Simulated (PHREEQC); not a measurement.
Part of a PHREEQC output (ion-association model, wateq4f.dat) (species under 1e-09 mol/kgw left out):

```
Initial solution 1.

-----------------------------Solution composition------------------------------

	Elements           Molality       Moles

	F                 2.080e-01   2.080e-01
	N(-3)             1.040e-01   1.040e-01

----------------------------Description of solution----------------------------

                                       pH  =   3.158      Charge balance
                                       pe  =   4.000
                        Activity of water  =   0.995
                 Ionic strength (mol/kgw)  =   1.048e-01
                       Mass of water (kg)  =   1.000e+00
                 Total alkalinity (eq/kg)  =  -1.040e-01
                       Temperature (°C)  =  20.00
                  Electrical balance (eq)  =  -2.951e-12
 Percent error, 100*(Cat-|An|)/(Cat+|An|)  =  -0.00
                               Iterations  =   8
                                  Total H  = 1.115324e+02
                                  Total O  = 5.550622e+01

----------------------------Distribution of species----------------------------

                                               Log       Log       Log    mole V
   Species          Molality    Activity  Molality  Activity     Gamma  cm³/mol

   H+              8.435e-04   6.955e-04    -3.074    -3.158    -0.084      0.00
   H2O             5.551e+01   9.952e-01     1.744    -0.002     0.000     18.05
F             2.080e-01
   F-              8.540e-02   6.487e-02    -1.069    -1.188    -0.119     (0)
   HF              6.042e-02   6.189e-02    -1.219    -1.208     0.010     (0)
   HF2-            1.945e-02   1.477e-02    -1.711    -1.831    -0.119     (0)
   H2F2            1.165e-02   1.193e-02    -1.934    -1.923     0.010     (0)
N(-3)         1.040e-01
   NH4+            1.040e-01   8.114e-02    -0.983    -1.091    -0.108     (0)
   NH3             4.641e-08   4.641e-08    -7.333    -7.333     0.000     (0)

------------------------------Saturation indices-------------------------------

  Phase               SI** log IAP   log K(293 K,   1 atm)

  H2(g)           -14.32    -17.44   -3.13  H2
  H2O(g)           -1.64     -0.00    1.64  H2O
  NH3(g)           -9.21     -7.33    1.87  NH3
  O2(g)           -56.28    -59.14   -2.85  O2

**For a gas, SI = log10(fugacity). Fugacity = pressure * phi / 1 atm.
  For ideal gases, phi = 1.
```

Question: What share of the F does its main species hold, and what mean charge does dissolved F carry?

Answer: F- holds 41 % of the F; over all its species the charge per F is -0.50.

No solid was allowed to form. wateq4f.dat counts part of the HF as a dimer, H2F2, which phreeqc.dat doesn't know; its constant is uncertain. Rows of some solids may be left out of the saturation table. The pe isn't typed and stays at its default of 4, so the indices of metals, sulfur and redox gases mean little.
